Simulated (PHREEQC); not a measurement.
Make-up at 25 °C: 170 mmol/kgw AgF and 17 mmol/kgw Na2SO4. Closed to the air; pH follows from the charge balance.

All values are PHREEQC results (ion-association model with the Debye-Hückel limiting law, wateq4f.dat), not measurements.

Give the saturation index SI = log(IAP/K) of Ag2O (Ag2O), Mirabilite (Na2SO4:10H2O), before anything precipitates. Which could form?

Ag2O +0.62; Mirabilite -5.14. Supersaturated: Ag2O. (pH 7.66.)

A positive SI says that a solid can form, not how fast.
